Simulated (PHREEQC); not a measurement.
Part of a PHREEQC output (ion-association model, wateq4f.dat) (species under 1e-09 mol/kgw left out):

```
Initial solution 1.

-----------------------------Solution composition------------------------------

	Elements           Molality       Moles

	K                 4.800e-04   4.800e-04
	Na                1.800e-02   1.800e-02
	S(6)              1.800e-02   1.800e-02

----------------------------Description of solution----------------------------

                                       pH  =   2.012      Charge balance
                                       pe  =   4.000
                        Activity of water  =   0.999
                 Ionic strength (mol/kgw)  =   4.051e-02
                       Mass of water (kg)  =   1.000e+00
                 Total alkalinity (eq/kg)  =  -1.752e-02
                       Temperature (°C)  =  25.00
                  Electrical balance (eq)  =   9.044e-11
 Percent error, 100*(Cat-|An|)/(Cat+|An|)  =   0.00
                               Iterations  =   9
                                  Total H  = 1.110300e+02
                                  Total O  = 5.557822e+01

----------------------------Distribution of species----------------------------

                                               Log       Log       Log    mole V
   Species          Molality    Activity  Molality  Activity     Gamma  cm³/mol

   H+              1.127e-02   9.720e-03    -1.948    -2.012    -0.064      0.00
   H2O             5.551e+01   9.992e-01     1.744    -0.000     0.000     18.07
K             4.800e-04
   K+              4.624e-04   3.822e-04    -3.335    -3.418    -0.083     (0)
   KSO4-           1.761e-05   1.479e-05    -4.754    -4.830    -0.076     (0)
Na            1.800e-02
   Na+             1.752e-02   1.463e-02    -1.756    -1.835    -0.078     (0)
   NaSO4-          4.810e-04   4.041e-04    -3.318    -3.394    -0.076     (0)
S(6)          1.800e-02
   SO4-2           1.125e-02   5.509e-03    -1.949    -2.259    -0.310     (0)
   HSO4-           6.247e-03   5.207e-03    -2.204    -2.283    -0.079     (0)
   NaSO4-          4.810e-04   4.041e-04    -3.318    -3.394    -0.076     (0)
   KSO4-           1.761e-05   1.479e-05    -4.754    -4.830    -0.076     (0)

------------------------------Saturation indices-------------------------------

  Phase               SI** log IAP   log K(298 K,   1 atm)

  H2(g)           -12.02    -15.17   -3.15  H2
  H2O(g)           -1.51     -0.00    1.51  H2O
  Mirabilite       -4.82     -5.93   -1.11  Na2SO4:10H2O
  O2(g)           -59.14    -62.03   -2.89  O2
  Thenardite       -5.75     -5.93   -0.18  Na2SO4

**For a gas, SI = log10(fugacity). Fugacity = pressure * phi / 1 atm.
  For ideal gases, phi = 1.
```

### Question
What share of the K does its main species hold, and what mean charge does dissolved K carry?

### Answer
K+ holds 96 % of the K; over all its species the charge per K is 0.93.

Precipitation was switched off in this run. Rows of some solids may be left out of the saturation table. The pe isn't typed and stays at its default of 4, so the indices of metals, sulfur and redox gases mean little.
